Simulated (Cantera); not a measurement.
Charge: 1 mol SiC, 0.34 mol CO₂, 3.5 mol N₂, held at 2.90 Pa.

These are equilibrium values from Cantera (NASA tables, ideal gas, pure condensed phases), not measurements of a reactor. Candidate condensed phases: C, Si, SiC, SiO₂, Si₂N₂O, Si₃N₄; 34 gas species. N₂ is the only nitrogen source here; it is nearly inert below about 1500 K, so the nitride shown seldom forms there in practice. Mutual solubility and eutectic melting of coexisting phases are not modelled. Rates play no part. All values below are at 1350 K.

Base state: N₂ 0.856, CO 0.142, SiO 0.00234 (mole fractions); condensed: SiC(s) + Si₂N₂O(s).

Task: What changes in the equilibrium state with this change: SiC replaced by Si?

Result: 
```
species          before    after
--------------  -------  -------
N₂                0.856    0.928
CO                0.142   0.0702
SiO             0.00234  0.00176
SiC(s), mol       0.776    0.109
Si₂N₂O(s), mol    0.107    0.443
```
